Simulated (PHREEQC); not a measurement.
Part of a PHREEQC output (ion-association model, phreeqc.dat) (species under 1e-09 mol/kgw left out):

```
Initial solution 1.

-----------------------------Solution composition------------------------------

	Elements           Molality       Moles

	Cu(2)             1.550e-02   1.550e-02
	Na                7.800e-02   7.800e-02
	S(6)              6.450e-02   6.450e-02

----------------------------Description of solution----------------------------

                                       pH  =   2.087      Charge balance
                                       pe  =   4.000
    Specific Conductance (µS/cm,   5°C)  = 6718
                        Density (g/cm³)  =   1.00833
                               Volume (L)  =   1.00066
                        Activity of water  =   0.997
                 Ionic strength (mol/kgw)  =   1.508e-01
                       Mass of water (kg)  =   1.000e+00
                 Total alkalinity (eq/kg)  =  -2.000e-02
                       Temperature (°C)  =   5.00
                  Electrical balance (eq)  =   3.840e-12
 Percent error, 100*(Cat-|An|)/(Cat+|An|)  =   0.00
                               Iterations  =   9
                                  Total H  = 1.110324e+02
                                  Total O  = 5.576422e+01

----------------------------Distribution of species----------------------------

                                               Log       Log       Log    mole V
   Species          Molality    Activity  Molality  Activity     Gamma  cm³/mol

   H+              1.006e-02   8.177e-03    -1.998    -2.087    -0.090      0.00
   H2O             5.551e+01   9.973e-01     1.744    -0.001     0.000     18.02
Cu(2)         1.550e-02
   Cu+2            8.215e-03   3.006e-03    -2.085    -2.522    -0.437    -25.97
   CuSO4           7.285e-03   7.542e-03    -2.138    -2.123     0.015      9.62
   CuOH+           4.917e-09   3.666e-09    -8.308    -8.436    -0.127     (0)
Na            7.800e-02
   Na+             7.342e-02   5.644e-02    -1.134    -1.248    -0.114     -2.41
   NaSO4-          4.576e-03   3.519e-03    -2.340    -2.454    -0.114     16.89
S(6)          6.450e-02
   SO4-2           4.270e-02   1.425e-02    -1.370    -1.846    -0.477     11.40
   HSO4-           9.944e-03   7.615e-03    -2.002    -2.118    -0.116     38.48
   CuSO4           7.285e-03   7.542e-03    -2.138    -2.123     0.015      9.62
   NaSO4-          4.576e-03   3.519e-03    -2.340    -2.454    -0.114     16.89

------------------------------Saturation indices-------------------------------

  Phase               SI** log IAP   log K(278 K,   1 atm)

  H2(g)           -12.20    -15.23   -3.03  H2
  H2O(g)           -2.06     -0.00    2.06  H2O
  O2(g)           -66.12    -68.84   -2.71  O2

**For a gas, SI = log10(fugacity). Fugacity = pressure * phi / 1 atm.
  For ideal gases, phi = 1.
```

What share of the S does its main species hold, and what mean charge does dissolved S carry?

SO4-2 holds 66 % of the S; over all its species the charge per S is -1.55.

No solid was allowed to form. Constants without temperature data keep their 25 °C values here. Rows of some solids may be left out of the saturation table. The pe isn't typed and stays at its default of 4, so the indices of metals, sulfur and redox gases mean little. Solids whose constants lack an enthalpy keep their 25 °C log K in the table.
